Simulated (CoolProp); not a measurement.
The fluid at 376.15 K and 2.13 MPa is throttled through a valve to 1.37 MPa with no heat exchange. The same conditions are run with several fluids, on thermodynamics alone (safety and materials aside).

Computed with CoolProp (reference Helmholtz-energy equation of state of each fluid (R404A: Lemmon 2003; oxygen: Schmidt 1985; R1123: Akasaka 2020; R134a: Tillner-Roth 1994; propylene: Lemmon 2013)). Blends and air are pseudo-pure fits.

Q: Rank R404A, oxygen, R1123, R134a, propylene by temperature change (K), highest first.

A: oxygen (-1.2), R1123 (-5.7), R404A (-7.1), propylene (-7.8), R134a (-9.1)

```tsv
fluid	final density (kg/m³)
R404A	49.1
oxygen	14.1
R1123	39.4
R134a	53.4
propylene	21.1
```

Above 300 K oxygen's equation is extrapolated.
